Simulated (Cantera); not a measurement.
Input: 1 mol SiC, 0.014 mol CO₂, 930 mol N₂, at 2150 K and 1330 Pa.

Method: chemical equilibrium by Gibbs-energy minimisation in Cantera with the NASA 1993 tables (ideal gas, pure condensed phases). Candidate condensed phases: C, Si, SiC, SiO₂, Si₂N₂O, Si₃N₄; 34 gas species. The tables' values for SiN are old estimates; treat these amounts as uncertain. Kinetics and transport are ignored.

Base state: N₂ 0.999, Si 0.000923, SiC₂ 7.30e-5, CN 3.02e-5, CO 2.98e-5, Si₂C 2.71e-5, SiN 1.99e-5 (mole fractions); condensed: C(graphite).

Question: What changes in the equilibrium state with this change: CO₂ from 0.014 to 2.3 mol?

Answer: 
```tsv
species	before	after
N₂	0.999	0.995
CO	2.98e-5	0.00332
SiO	2.29e-7	0.00107
Si	0.000923	<1e-9
CO₂	<1e-9	0.000207
C(graphite), mol	0.784	0
```

Question: What changes in the equilibrium state with this change: temperature from 2150 K to 1025 K?

Answer: 
| species | before | after |
|---|---|---|
| N₂ | 0.999 | 1.00 |
| CO | 2.98e-5 | 7.71e-9 |
| Si | 0.000923 | <1e-9 |
| SiC₂ | 7.30e-5 | <1e-9 |
| CN | 3.02e-5 | <1e-9 |
| Si₂C | 2.71e-5 | <1e-9 |
| C(graphite), mol | 0.784 | 1.01 |
| Si₂N₂O(s), mol | 0 | 0.0280 |
| Si₃N₄(s), mol | 0 | 0.315 |
N₂ is the only nitrogen source here; it is nearly inert below about 1500 K, so the nitride shown seldom forms there in practice. Mutual solubility and eutectic melting of coexisting phases are not modelled.
